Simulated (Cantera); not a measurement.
**Stirred combustor or abatement burner**

A perfectly stirred reactor is fed with 2.99 % C2H4, 20.4 % O2, 76.6 % N2, equivalence ratio 0.44, at 345 Torr; it is adiabatic with a 425 K inlet, and is followed from long to short residence time, starting on the burning branch (τ in s: 0.27, 0.12, 0.054, 0.024, 0.011, 0.005, 0.0022, 0.001, 0.00046, 0.00021, 9.3e-05).

Cantera simulation using GRI-Mech 3.0 (53 species, 325 reactions); the numbers are that mechanism's predictions, not measurements. GRI-Mech 3.0 was tuned for natural gas; its chemistry of ethylene as a main component is partial and can be far from experiment.

```
τ (s)    T (K)    x C2H4   x O2   x CO2    x HCO   x CH2O
-------  -----  --------  -----  ------  -------  -------
0.27      1566   5.51e-6  0.114  0.0594  1.08e-8  4.45e-7
0.12      1561   8.43e-6  0.114  0.0591  2.56e-8  7.81e-7
0.054     1554   1.28e-5  0.114  0.0587  5.98e-8  1.36e-6
0.024     1543   1.95e-5  0.114  0.0579  1.41e-7  2.38e-6
0.011     1527   3.00e-5  0.115  0.0567  3.18e-7  4.09e-6
0.0050    1501   4.83e-5  0.115  0.0546  7.18e-7  7.15e-6
0.0022    1461   8.70e-5  0.117  0.0510  1.65e-6  1.34e-5
0.0010    1403  0.000184  0.120  0.0449  3.65e-6  2.73e-5
0.00046   1304  0.000669  0.127  0.0332  7.90e-6  8.04e-5
0.00021    425    0.0299  0.204  <1e-12   <1e-12   <1e-12
9.3e-5     425    0.0299  0.204  <1e-12   <1e-12   <1e-12
```
x: mole fraction; the columns are a selection and need not sum to one.
